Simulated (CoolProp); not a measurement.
A single-stage vapour-compression cycle with the fluid: evaporating at 314.15 K (dew point), condensing at 358.15 K (bubble point), superheat 8 K, subcooling 0 K, compressor efficiency 0.8, no pressure losses. The same conditions are run with several fluids, on thermodynamics alone (safety and materials aside).

The numbers come from the reference Helmholtz-energy equation of state of each fluid (the fluoroketone C6F12O (FK-5-1-12): McLinden 2015; diethyl ether: Thol 2014; neopentane: Lemmon 2006; R227EA: Lemmon 2016; c-C4F8 (RC318): Platzer 1990; R236EA: Rui 2013) in CoolProp. The equations of Platzer and Polt are older, rougher fits.

| fluid | cooling COP | pressure ratio | discharge temperature (K) | refrigerating effect (kJ/kg) | volumetric capacity (kJ/m³) |
|---|---|---|---|---|---|
| the fluoroketone C6F12O (FK-5-1-12) | 3.65 | 4.00 | 358.1 | 47.3 | 445 |
| diethyl ether | 4.63 | 3.59 | 360.3 | 257 | 951 |
| neopentane | 4.24 | 2.96 | 358.2 | 192 | 1560 |
| R227EA | 3.14 | 2.87 | 360.7 | 49.4 | 2730 |
| c-C4F8 (RC318) | 3.37 | 2.96 | 358.2 | 49.2 | 2130 |
| R236EA | 4.16 | 3.24 | 359.4 | 95.0 | 2070 |

The compression ends wet for: the fluoroketone C6F12O (FK-5-1-12); neopentane; c-C4F8 (RC318).
